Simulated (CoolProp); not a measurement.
Vapour-liquid equilibrium of R134a (1) + CF3OCH3 (HFE-143m) (2) at 0.459 MPa; x and y are mole fractions of (1).

Model: multi-fluid Helmholtz-energy mixture model, Tillner-Roth 1994 and Akasaka 2012; pair parameters Bell 2016, in CoolProp.

Task: Give the bubble temperature and the first vapour's composition at x = 0.45, 0.65, 0.85. Is there an azeotrope?

Result: x = 0.45: 288.1 K, y = 0.481; x = 0.65: 287.3 K, y = 0.673; x = 0.85: 286.6 K, y = 0.860. No azeotrope shows between x = 0.05 and 0.95.

The pair parameters rest on a limited set of measurements; away from them the model extrapolates.
